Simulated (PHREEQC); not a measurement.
Solution (20 °C): 0.00014 mol CaSO4, 0.0013 mol Na2HPO4 and 0.048 mol KCl per kg of water. Closed to the air; pH follows from the charge balance.

Computed with PHREEQC (ion-association model, wateq4f.dat).

Each row changes one thing in this solution. No solid was allowed to form.

| case | pH | HPO4-2 (mol/kgw) | SO4-2 (mol/kgw) | Ca+2 (mol/kgw) | KHPO4- (mol/kgw) | H2PO4- (mol/kgw) | SI of Gypsum (CaSO4:2H2O) | SI of Halite (NaCl) |
|---|---|---|---|---|---|---|---|---|
| as made | 8.69 | 0.00119 | 0.000122 | 0.000108 | 5.04e-5 | 2.24e-5 | -3.97 | -5.65 |
| temperature from 20 to 60 °C | 8.28 | 0.00116 | 0.000111 | 9.67e-5 | 4.64e-5 | 4.40e-5 | -4.03 | -5.75 |
| 0.00073 mol/kgw TMAH added | 10.80 | 0.00105 | 0.000122 | 7.15e-6 | 4.42e-5 | 1.54e-7 | -5.15 | -5.65 |
| Na2HPO4 from 0.0013 to 0.00026 mol/kgw | 8.55 | 0.000237 | 0.000122 | 0.000133 | 1.02e-5 | 6.24e-6 | -3.86 | -6.35 |
| CaSO4 from 0.00014 to 0.00028 mol/kgw | 8.56 | 0.00116 | 0.000243 | 0.000224 | 4.91e-5 | 2.97e-5 | -3.35 | -5.65 |
| CaSO4 from 0.00014 to 0.000154 mol/kgw | 8.67 | 0.00119 | 0.000134 | 0.000119 | 5.02e-5 | 2.33e-5 | -3.88 | -5.65 |

Some of these states are supersaturated (in Hydroxyapatite, for instance). (CH3)4N+ isn't in the database: it is added as a free cation with an ion size of 4 Å. H3PO4, which wateq4f.dat lacks, is added to it with the constant of phreeqc.dat. At this temperature some constants are extrapolated from 25 °C, and those without enthalpy data are left unchanged.
